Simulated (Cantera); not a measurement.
A perfectly stirred reactor is fed with C₂H₆ : O₂ : N₂ = 1 : 3.65 : 13.7 (molar parts), at 1500 Torr; it is adiabatic with a 475 K inlet, and is followed from long to short residence time, starting on the burning branch (τ in s: 0.21, 0.1, 0.052, 0.026, 0.013, 0.0066, 0.0033, 0.0017, 0.00084, 0.00042, 0.00021, 0.00011, 5.3e-05).

Cantera simulation using GRI-Mech 3.0 (53 species, 325 reactions); the numbers are that mechanism's predictions, not measurements.

Q: What does this change do: C2H6 1 to 0.67 parts?

A: 
```
quantity                                                                          before                                after
------------------------------------------------  --------------------------------------  -----------------------------------
blow-out, bracketed by the residence times tried  burning at 53.0 µs, the shortest tried  burning at 0.110 ms, out at 53.0 µs
x(C₂H₆) at τ = 0.210 s                                                           4.32e-8                              3.08e-7
x(O₂) at τ = 0.210 s                                                              0.0114                               0.0709
x(NO) at τ = 0.210 s                                                             0.00303                             0.000114
x(C₂H₄) at τ = 0.210 s                                                           1.05e-7                              1.00e-6
x(H) at τ = 0.210 s                                                             0.000453                              8.06e-6
x(C₂H₆) at τ = 3.30 ms                                                           2.48e-6                              7.25e-6
x(O₂) at τ = 3.30 ms                                                              0.0167                               0.0716
x(NO) at τ = 3.30 ms                                                            0.000555                              2.62e-5
x(C₂H₄) at τ = 3.30 ms                                                           4.70e-6                              1.54e-5
x(H) at τ = 3.30 ms                                                              0.00144                             0.000222
```
